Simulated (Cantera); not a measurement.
An isothermal, constant-pressure homogeneous reactor starts with 1.75 % CH2O, 0.973 % O2, 97.3 % N2, at 1250 K and 0.987 atm.

Model: GRI-Mech 3.0 (53 species, 325 reactions), integrated in Cantera.

One state of this run: x CH2O = 2.84e-11; x O2 = <1e-12; x H2O2 = <1e-12; x CO2 = 0.00869; x N2O = 4.01e-10; x NO = 3.12e-7. x: mole fraction; the columns are a selection and need not sum to one.

### Question
Which value of t (s) does it belong to?
(A) 7.00
(B) 0.00323
(C) 0.0868
(D) 0.780

### Answer
A, 7.00
